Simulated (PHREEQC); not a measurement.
PHREEQC input (ion-association model, phreeqc.dat):

```
SOLUTION 1
  temp 20
  units mol/kgw
  pH 7 charge
  S(6) 0.2106
  Li 0.42
  Fe(3) 0.0004
END
```

Output (species under 1e-08 mol/kgw left out):

```
Initial solution 1.

-----------------------------Solution composition------------------------------

	Elements           Molality       Moles

	Fe(3)             4.000e-04   4.000e-04
	Li                4.200e-01   4.200e-01
	S(6)              2.106e-01   2.106e-01

----------------------------Description of solution----------------------------

                                       pH  =   4.197      Charge balance
                                       pe  =   4.000
    Specific Conductance (µS/cm,  20°C)  = 20175
                        Density (g/cm³)  =   1.01898
                               Volume (L)  =   1.00412
                        Activity of water  =   0.990
                 Ionic strength (mol/kgw)  =   5.244e-01
                       Mass of water (kg)  =   1.000e+00
                 Total alkalinity (eq/kg)  =  -8.000e-04
                       Temperature (°C)  =  20.00
                  Electrical balance (eq)  =   0.000e+00
 Percent error, 100*(Cat-|An|)/(Cat+|An|)  =   0.00
                               Iterations  =   9
                                  Total H  = 1.110131e+02
                                  Total O  = 5.634894e+01

----------------------------Distribution of species----------------------------

                                               Log       Log       Log    mole V
   Species          Molality    Activity  Molality  Activity     Gamma  cm³/mol

   H+              8.318e-05   6.356e-05    -4.080    -4.197    -0.117      0.00
   H2O             5.551e+01   9.902e-01     1.744    -0.004     0.000     18.05
Fe(3)         4.000e-04
   FeSO4+          1.157e-04   7.870e-05    -3.937    -4.104    -0.168     (0)
   Fe(OH)2+        1.153e-04   7.968e-05    -3.938    -4.099    -0.161     (0)
   FeOH+2          8.762e-05   1.873e-05    -4.057    -4.727    -0.670     (0)
   Fe(SO4)2-       7.327e-05   5.396e-05    -4.135    -4.268    -0.133     (0)
   Fe+3            2.827e-06   2.513e-07    -5.549    -6.600    -1.051     (0)
   Fe2(OH)2+4      1.557e-06   1.165e-08    -5.808    -7.934    -2.126     (0)
   Fe3(OH)4+5      6.501e-07   3.102e-10    -6.187    -9.508    -3.321     (0)
   Fe(OH)3         1.135e-07   1.281e-07    -6.945    -6.892     0.052     (0)
   FeHSO4+2        4.580e-08   1.347e-08    -7.339    -7.871    -0.531     (0)
Li            4.200e-01
   Li+             3.668e-01   2.590e-01    -0.436    -0.587    -0.151     -0.67
   LiSO4-          5.316e-02   3.615e-02    -1.274    -1.442    -0.168     (0)
S(6)          2.106e-01
   SO4-2           1.569e-01   3.197e-02    -0.804    -1.495    -0.691     16.29
   LiSO4-          5.316e-02   3.615e-02    -1.274    -1.442    -0.168     (0)
   HSO4-           2.411e-04   1.775e-04    -3.618    -3.751    -0.133     40.50
   FeSO4+          1.157e-04   7.870e-05    -3.937    -4.104    -0.168     (0)
   Fe(SO4)2-       7.327e-05   5.396e-05    -4.135    -4.268    -0.133     (0)
   FeHSO4+2        4.580e-08   1.347e-08    -7.339    -7.871    -0.531     (0)

------------------------------Saturation indices-------------------------------

  Phase               SI** log IAP   log K(293 K,   1 atm)

  Fe(OH)3(a)        1.09      5.98    4.89  Fe(OH)3
  Goethite          6.80      5.98   -0.82  FeOOH
  H2(g)           -16.43    -19.52   -3.09  H2
  H2O(g)           -1.64     -0.00    1.63  H2O
  Hematite         15.59     11.97   -3.62  Fe2O3
  O2(g)           -52.13    -54.99   -2.85  O2

**For a gas, SI = log10(fugacity). Fugacity = pressure * phi / 1 atm.
  For ideal gases, phi = 1.
```

No solid was allowed to form. The solution is supersaturated, for example in Fe(OH)3(a), Hematite (slow to form), so a real one may precipitate; this is no full list. Species that the database lacks are ignored. Rows of some solids may be left out of the saturation table. The pe isn't typed and stays at its default of 4, so the indices of metals, sulfur and redox gases mean little. The printed conductance leaves out ions that have no diffusion coefficient in the database.
